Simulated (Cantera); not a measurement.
An isothermal, constant-pressure homogeneous reactor starts with C2H6 : O2 : N2 = 0.023 : 0.0078 : 1 (molar parts), at 1375 K and 3300 Torr. Integrator tolerance rtol = 1e-08.

Cantera simulation using GRI-Mech 3.0 (53 species, 325 reactions); the numbers are that mechanism's predictions, not measurements. GRI-Mech 3.0 stops at C3 and has no aromatics, soot or wall deposition, so with more carbon than oxygen in the feed, carbon stays in small species such as C2H2 where larger ones or solid carbon would form.

Question: What does this change do: N2 1 to 0.17 parts?

Answer: 
```csv
quantity,before,after
x(C2H6) at 2.00 s,4.63e-6 (gas-phase equilibrium 1.61e-6),0.000129 (gas-phase equilibrium 6.90e-5)
x(O2) at 2.00 s,<1e-12 (gas-phase equilibrium <1e-12),<1e-12 (gas-phase equilibrium <1e-12)
x(CH2O) at 2.00 s,3.33e-9 (gas-phase equilibrium 1.19e-9),3.66e-8 (gas-phase equilibrium 1.62e-8)
x(CO) at 2.00 s,0.00911 (gas-phase equilibrium 0.0145),0.0339 (gas-phase equilibrium 0.0656)
x(HCO) at 2.00 s,3.75e-11 (gas-phase equilibrium 5.87e-11),2.40e-10 (gas-phase equilibrium 4.61e-10)
x(CH4) at 2.00 s,0.00647 (gas-phase equilibrium 0.00576),0.0591 (gas-phase equilibrium 0.0654)
```
The temperature is held fixed by assumption; the heat of reaction is taken as removed at once.
